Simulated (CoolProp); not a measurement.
A single-stage vapour-compression cycle with the fluid: evaporating at 230.15 K (dew point), condensing at 279.15 K (bubble point), superheat 0 K, subcooling 2 K, compressor efficiency 0.8, no pressure losses. The same conditions are run with several fluids, on thermodynamics alone (safety and materials aside).

Values from CoolProp's reference Helmholtz-energy equation of state of each fluid (n-butane: Bücker 2006; 1-butene: Lemmon 2005; carbonyl sulfide: Lemmon 2006; R410A: Lemmon 2003; R13: Platzer 1990; R125: Lemmon 2005). The equations of Platzer and Polt are older, rougher fits. Blends and air are pseudo-pure fits.

| fluid | cooling COP | pressure ratio | discharge temperature (K) | refrigerating effect (kJ/kg) | volumetric capacity (kJ/m³) |
|---|---|---|---|---|---|
| n-butane | 3.19 | 9.06 | 296.8 | [?] | 138 |
| 1-butene | 3.21 | 8.61 | 305.7 | 325 | 179 |
| carbonyl sulfide | 3.13 | 5.55 | 351.6 | 246 | 1120 |
| R410A | [?] | 6.34 | 323.1 | 197 | 1210 |
| R13 | 2.53 | 4.22 | 300.8 | 76.1 | [?] |
| R125 | [?] | [?] | [?] | 105 | 899 |

Question: What belongs in the gaps?

Answer: 
- n-butane, refrigerating effect (kJ/kg): 316
- R410A, cooling COP: 3.04
- R13, volumetric capacity (kJ/m³): 2590
- R125, cooling COP: 2.89
- R125, pressure ratio: 6.24
- R125, discharge temperature (K): 291.2
